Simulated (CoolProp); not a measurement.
The fluid at 374.98 K and 2.03 MPa is throttled through a valve to 0.569 MPa with no heat exchange. The same conditions are run with several fluids, on thermodynamics alone (safety and materials aside).

Values from CoolProp's reference Helmholtz-energy equation of state of each fluid (R1234yf: Lemmon 2022; cyclopropane: Polt 1992; R227EA: Lemmon 2016; sulfur hexafluoride: Guder 2009; R404A: Lemmon 2003). The equations of Platzer and Polt are older, rougher fits. Blends and air are pseudo-pure fits.

Q: Rank R1234yf, cyclopropane, R227EA, sulfur hexafluoride, R404A by temperature change (K), highest first.

A: sulfur hexafluoride (-8.1), R404A (-13.8), R1234yf (-16.7), R227EA (-17.4), cyclopropane (-18.2)

| fluid | final density (kg/m³) |
|---|---|
| R1234yf | 23.4 |
| cyclopropane | 8.51 |
| R227EA | 35.5 |
| sulfur hexafluoride | 28.1 |
| R404A | 19.4 |
